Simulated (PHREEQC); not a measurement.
Make-up at 20 °C: 0.023 mol NaHSO4, 0.088 mol NaOH and 0.00069 mol LiCl per kg of water. It is in equilibrium with CO2 at log p = -3.5 (atm). Otherwise closed; pH follows from the charge balance.

The numbers come from PHREEQC with the ion-association model, wateq4f.dat.

### Question
Give the saturation index SI = log(IAP/K) of Halite (NaCl), Natron (Na2CO3:10H2O), Mirabilite (Na2SO4:10H2O), Nahcolite (NaHCO3), before anything precipitates. Which could form?

### Answer
Halite -5.97; Natron -3.11; Mirabilite -3.06; Nahcolite -2.17. All of them are undersaturated. (pH 9.64.)
